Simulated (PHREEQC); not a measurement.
Part of a PHREEQC output (ion-association model, phreeqc.dat) (species under 1e-09 mol/kgw left out):

```
Initial solution 1.

-----------------------------Solution composition------------------------------

	Elements           Molality       Moles

	F                 1.400e-02   1.400e-02
	K                 1.000e-01   1.000e-01
	P                 1.000e-01   1.000e-01

----------------------------Description of solution----------------------------

                                       pH  =   3.168      Charge balance
                                       pe  =   4.000
    Specific Conductance (µS/cm,  25°C)  = 9185
                        Density (g/cm³)  =   1.00643
                               Volume (L)  =   1.00742
                        Activity of water  =   0.996
                 Ionic strength (mol/kgw)  =   1.008e-01
                       Mass of water (kg)  =   1.000e+00
                 Total alkalinity (eq/kg)  =  -1.400e-02
                       Temperature (°C)  =  25.00
                  Electrical balance (eq)  =  -9.891e-14
 Percent error, 100*(Cat-|An|)/(Cat+|An|)  =  -0.00
                               Iterations  =   9
                                  Total H  = 1.112264e+02
                                  Total O  = 5.590622e+01

----------------------------Distribution of species----------------------------

                                               Log       Log       Log    mole V
   Species          Molality    Activity  Molality  Activity     Gamma  cm³/mol

   H+              8.227e-04   6.788e-04    -3.085    -3.168    -0.084      0.00
   H2O             5.551e+01   9.964e-01     1.744    -0.002     0.000     18.07
F             1.400e-02
   F-              7.770e-03   5.912e-03    -2.110    -2.228    -0.119     -1.05
   HF              5.880e-03   6.019e-03    -2.231    -2.221     0.010     12.50
   HF2-            1.749e-04   1.365e-04    -3.757    -3.865    -0.107     22.33
K             1.000e-01
   K+              1.000e-01   7.636e-02    -1.000    -1.117    -0.117      9.24
   KHPO4-          1.264e-06   9.961e-07    -5.898    -6.002    -0.104     38.49
P             1.000e-01
   H2PO4-          9.284e-02   7.314e-02    -1.032    -1.136    -0.104     33.59
   H3PO4           7.141e-03   7.309e-03    -2.146    -2.136     0.010     47.41
   HPO4-2          1.783e-05   6.690e-06    -4.749    -5.175    -0.426      7.79
   KHPO4-          1.264e-06   9.961e-07    -5.898    -6.002    -0.104     38.49

------------------------------Saturation indices-------------------------------

  Phase               SI** log IAP   log K(298 K,   1 atm)

  H2(g)           -14.39    -17.49   -3.10  H2
  H2O(g)           -1.50     -0.00    1.50  H2O
  O2(g)           -54.52    -57.41   -2.89  O2

**For a gas, SI = log10(fugacity). Fugacity = pressure * phi / 1 atm.
  For ideal gases, phi = 1.
```

Task: What share of the F does its main species hold, and what mean charge does dissolved F carry?

Result: F- holds 56 % of the F; over all its species the charge per F is -0.57.

No solid was allowed to form. Complexes and solids missing from the database can't appear. Rows of some solids may be left out of the saturation table. The pe isn't typed and stays at its default of 4, so the indices of metals, sulfur and redox gases mean little.
